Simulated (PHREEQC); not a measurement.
PHREEQC input (ion-association model, wateq4f.dat):

```
SOLUTION_SPECIES
  PO4-3 + 3H+ = H3PO4  # constants of phreeqc.dat
    -log_k 21.721
    -delta_h -10.1 kJ
SOLUTION 1
  temp 75
  units mol/kgw
  pH 7 charge
  P 0.0087
  F 0.00046
  As(5) 0.00081
END
```

Output (species under 1e-12 mol/kgw left out):

```
Initial solution 1.

-----------------------------Solution composition------------------------------

	Elements           Molality       Moles

	As(5)             8.100e-04   8.100e-04
	F                 4.600e-04   4.600e-04
	P                 8.700e-03   8.700e-03

----------------------------Description of solution----------------------------

                                       pH  =   2.356      Charge balance
                                       pe  =   4.000
                        Activity of water  =   1.000
                 Ionic strength (mol/kgw)  =   4.747e-03
                       Mass of water (kg)  =   1.000e+00
                 Total alkalinity (eq/kg)  =  -9.970e-03
                       Temperature (°C)  =  75.00
                  Electrical balance (eq)  =  -2.088e-14
 Percent error, 100*(Cat-|An|)/(Cat+|An|)  =  -0.00
                               Iterations  =   9
                                  Total H  = 1.110414e+02
                                  Total O  = 5.554426e+01

----------------------------Distribution of species----------------------------

                                               Log       Log       Log    mole V
   Species          Molality    Activity  Molality  Activity     Gamma  cm³/mol

   H+              4.747e-03   4.408e-03    -2.324    -2.356    -0.032      0.00
   OH-             4.808e-11   4.425e-11   -10.318   -10.354    -0.036     (0)
   H2O             5.551e+01   9.997e-01     1.744    -0.000     0.000     18.48
As(5)         8.100e-04
   H3AsO4          4.450e-04   4.454e-04    -3.352    -3.351     0.000     (0)
   H2AsO4-         3.650e-04   3.363e-04    -3.438    -3.473    -0.036     (0)
   HAsO4-2         8.827e-09   6.360e-09    -8.054    -8.197    -0.142     (0)
F             4.600e-04
   HF              4.330e-04   4.335e-04    -3.363    -3.363     0.000     (0)
   F-              2.673e-05   2.461e-05    -4.573    -4.609    -0.036     (0)
   H2F2            6.891e-08   6.898e-08    -7.162    -7.161     0.000     (0)
   HF2-            5.028e-08   4.629e-08    -7.299    -7.335    -0.036     (0)
P             8.700e-03
   H2PO4-          4.355e-03   4.022e-03    -2.361    -2.396    -0.035     (0)
   H3PO4           4.345e-03   4.349e-03    -2.362    -2.362     0.000     (0)
   HPO4-2          9.926e-08   7.201e-08    -7.003    -7.143    -0.139     (0)

------------------------------Saturation indices-------------------------------

  Phase               SI** log IAP   log K(348 K,   1 atm)

  As2O5(cr)       -14.13     -6.70    7.43  As2O5
  H2(g)           -12.71    -16.05   -3.34  H2
  H2O(g)           -0.40     -0.00    0.40  H2O
  O2(g)           -43.37    -46.47   -3.10  O2

**For a gas, SI = log10(fugacity). Fugacity = pressure * phi / 1 atm.
  For ideal gases, phi = 1.
```

No solid was allowed to form. H3PO4, which wateq4f.dat lacks, is added to it with the constant of phreeqc.dat. At this temperature some constants are extrapolated from 25 °C, and those without enthalpy data are left unchanged. Rows of some solids may be left out of the saturation table. The pe isn't typed and stays at its default of 4, so the indices of metals, sulfur and redox gases mean little. Solids whose constants lack an enthalpy keep their 25 °C log K in the table.
